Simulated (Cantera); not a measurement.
Cantera run, input and output.

```python
import numpy as np
import cantera as ct

gas = ct.Solution("gri30.yaml")


def delay(T, t_max=10):
    gas.TPX = T, 45000, {'C2H4': 1, 'O2': 2.5, 'N2': 11}
    reactor = ct.IdealGasConstPressureReactor(gas, clone=False)
    net = ct.ReactorNet([reactor])
    net.rtol, net.atol = 1e-8, 1e-16
    while net.time < t_max:
        t_old, T_old = net.time, reactor.T
        net.step()
        if reactor.T > T + 400:  # ignition: a rise of 400 K
            return t_old + (T + 400 - T_old) / (reactor.T - T_old) * (net.time - t_old)
    return np.nan


taus = []
for T in [1125, 1175, 1225, 1275, 1325, 1375, 1425, 1475, 1525, 1575]:
    taus.append(delay(T))
    print(f"T0 = {T:6g} K   tau = {taus[-1]:.4e} s")
```

It prints:

```
T0 =   1125 K   tau = 2.7295e-03 s
T0 =   1175 K   tau = 8.0018e-04 s
T0 =   1225 K   tau = 3.8851e-04 s
T0 =   1275 K   tau = 2.4171e-04 s
T0 =   1325 K   tau = 1.6874e-04 s
T0 =   1375 K   tau = 1.2574e-04 s
T0 =   1425 K   tau = 9.7774e-05 s
T0 =   1475 K   tau = 7.8376e-05 s
T0 =   1525 K   tau = 6.4298e-05 s
T0 =   1575 K   tau = 5.3721e-05 s
```

Computed with Cantera and GRI-Mech 3.0 (53 species, 325 reactions). GRI-Mech 3.0 was tuned for natural gas; its chemistry of ethylene as a main component is partial and can be far from experiment. Where the delays flatten at high temperature, the 400 K rule measures the pace of heat release, not the induction time.
